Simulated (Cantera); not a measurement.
A perfectly stirred reactor is fed with 8.93 % C2H4, 19.1 % O2, 72.0 % N2, equivalence ratio 1.4, at 0.550 bar; it is adiabatic with a 700 K inlet, and is followed from long to short residence time, starting on the burning branch (τ in s: 0.11, 0.045, 0.018, 0.007, 0.0028, 0.0011, 0.00044, 0.00017, 6.9e-05, 2.8e-05).

Detailed kinetics in Cantera: GRI-Mech 3.0 (53 species, 325 reactions). GRI-Mech 3.0 was tuned for natural gas; its chemistry of ethylene as a main component is partial and can be far from experiment.

x: mole fraction; the columns are a selection and need not sum to one.

| τ (s) | T (K) | x C2H4 | x O2 | x N2O | x NO | x CH2 |
|---|---|---|---|---|---|---|
| 0.11 | 2470 | 7.61e-7 | 0.000766 | 4.32e-8 | 0.00107 | 2.30e-7 |
| 0.045 | 2459 | 1.71e-6 | 0.000954 | 4.45e-8 | 0.00104 | 4.93e-7 |
| 0.018 | 2438 | 3.76e-6 | 0.00131 | 4.54e-8 | 0.000976 | 1.00e-6 |
| 0.0070 | 2408 | 8.32e-6 | 0.00190 | 4.54e-8 | 0.000863 | 1.98e-6 |
| 0.0028 | 2372 | 1.82e-5 | 0.00269 | 4.52e-8 | 0.000726 | 3.82e-6 |
| 0.0011 | 2336 | 4.23e-5 | 0.00372 | 4.75e-8 | 0.000593 | 7.86e-6 |
| 0.00044 | 2303 | 0.000103 | 0.00523 | (withheld) | 0.000483 | 1.71e-5 |
| 0.00017 | 2260 | 0.000280 | 0.00843 | (withheld) | 0.000365 | 4.02e-5 |
| 6.9e-5 | 2176 | 0.000859 | 0.0163 | (withheld) | 0.000209 | 9.15e-5 |
| 2.8e-5 | 700 | 0.0893 | 0.191 | <1e-12 | <1e-12 | <1e-12 |

Complete the blanks.


- 0.00044, x N2O: 5.49e-8
- 0.00017, x N2O: 6.54e-8
- 6.9e-5, x N2O: 5.89e-8
